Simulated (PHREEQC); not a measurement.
3.2 g of hydrous ferric oxide (600 m²/g; 0.2 weak and 0.005 strong sites per Fe, Dzombak-Morel constants, diffuse double layer) in 1 kg of water with 0.1 mol/kgw of an inert sodium salt and 0.0029 mol CdCl2 and 6.3e-05 mol Ag2SO4, at 25 °C; the pH is set by adding NaOH or the inert anion's acid. Oxygen alone is held at its pressure in air (log pO2 = -0.68). The system is closed to CO2. No solid was allowed to form.

The series has 17 steps of pH, from 4 to 12.

All values are PHREEQC results (ion-association model, wateq4f.dat), not measurements.

Task: Near which pH is half of the Cd sorbed, and on which side is more sorbed?

Result: Near pH 6.9, with more sorbed at higher pH.

Task: Near which pH is half of the S sorbed, and on which side is more sorbed?

Result: Near pH 7.3, with more sorbed at lower pH.

Task: Near which pH is half of the Ag sorbed, and on which side is more sorbed?

Result: Near pH 9.2, with more sorbed at higher pH.

Along this series the solution becomes supersaturated in solids that the run did not let form, among them Cd(OH)2, Cerargyrite. Species that the database lacks are ignored.
